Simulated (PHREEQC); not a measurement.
PHREEQC input (ion-association model, phreeqc.dat):

```
SOLUTION 1
  temp 25
  pressure 10
  units mol/kgw
  pH 7 charge
  Cl 0.28
  Na 0.28094
  S(6) 0.00047
END
```

Output:

```
Initial solution 1.

-----------------------------Solution composition------------------------------

	Elements           Molality       Moles

	Cl                2.800e-01   2.800e-01
	Na                2.809e-01   2.809e-01
	S(6)              4.700e-04   4.700e-04

----------------------------Description of solution----------------------------

                                       pH  =   6.968      Charge balance
                                       pe  =   4.000
    Specific Conductance (µS/cm,  25°C)  = 27009
                        Density (g/cm³)  =   1.00883
                               Volume (L)  =   1.00753
                        Activity of water  =   0.990
                 Ionic strength (mol/kgw)  =   2.812e-01
                       Mass of water (kg)  =   1.000e+00
                 Total alkalinity (eq/kg)  =   1.454e-17
                       Temperature (°C)  =  25.00
                           Pressure (atm)  = 10.00
                  Electrical balance (eq)  =  -9.431e-12
 Percent error, 100*(Cat-|An|)/(Cat+|An|)  =  -0.00
                               Iterations  =   4
                                  Total H  = 1.110124e+02
                                  Total O  = 5.550810e+01

----------------------------Distribution of species----------------------------

                                               Log       Log       Log    mole V
   Species          Molality    Activity  Molality  Activity     Gamma  cm³/mol

   OH-             1.383e-07   9.395e-08    -6.859    -7.027    -0.168     -3.30
   H+              1.371e-07   1.075e-07    -6.863    -6.968    -0.105      0.00
   H2O             5.551e+01   9.905e-01     1.744    -0.004     0.000     18.06
Cl            2.800e-01
   Cl-             2.800e-01   1.933e-01    -0.553    -0.714    -0.161     18.54
H(0)          1.519e-25
   H2              7.595e-26   8.103e-26   -25.119   -25.091     0.028     28.60
Na            2.809e-01
   Na+             2.808e-01   2.058e-01    -0.552    -0.687    -0.135     -0.80
   NaSO4-          1.259e-04   9.132e-05    -3.900    -4.039    -0.139     18.29
   NaOH            1.810e-18   1.931e-18   -17.742   -17.714     0.028     (0)
O(0)          0.000e+00
   O2              0.000e+00   0.000e+00   -42.242   -42.214     0.028     30.39
S(6)          4.700e-04
   SO4-2           3.441e-04   8.862e-05    -3.463    -4.052    -0.589     16.35
   NaSO4-          1.259e-04   9.132e-05    -3.900    -4.039    -0.139     18.29
   HSO4-           1.249e-09   9.184e-10    -8.903    -9.037    -0.134     40.70

------------------------------Saturation indices-------------------------------

  Phase               SI** log IAP   log K(298 K,  10 atm)

  H2(g)           -21.99    -25.09   -3.11  H2
  H2O(g)           -1.50     -0.00    1.50  H2O
  Halite           -2.97     -1.40    1.57  NaCl
  O2(g)           -39.32    -42.21   -2.90  O2

**For a gas, SI = log10(fugacity). Fugacity = pressure * phi / 1 atm.
  For ideal gases, phi = 1.
```

Precipitation was switched off in this run. Rows of some solids may be left out of the saturation table. The pe isn't typed and stays at its default of 4, so the indices of metals, sulfur and redox gases mean little.
